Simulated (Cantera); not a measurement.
Charge: 1 mol Si, 22 mol HBr, equilibrated at 8900 Pa.

These are equilibrium values from Cantera (NASA tables, ideal gas, pure condensed phases), not measurements of a reactor. Candidate condensed phases: Br₂, Si; 19 gas species. The tables' values for SiBr₃ are old estimates; treat these amounts as uncertain. Kinetics and transport are ignored. All values below are at 1025 K.

Base state: HBr 0.857, H₂ 0.0952, SiBr₄ 0.0476, Br 5.60e-5, SiHBr₃ 2.65e-5, SiBr₃ 1.03e-5 (mole fractions); condensed: gas only.

### Question
What changes in the equilibrium state with this change: HBr from 22 to 1.2 mol?

### Answer
```csv
species,before,after
H₂,0.0952,0.624
SiBr₄,0.0476,0.298
HBr,0.857,0.0521
SiHBr₃,2.65e-5,0.0179
SiH₂Br₂,6.96e-9,0.000506
SiBr₂,4.51e-7,0.00501
SiBr₃,1.03e-5,0.00271
"Si(s), mol",0,0.705
```
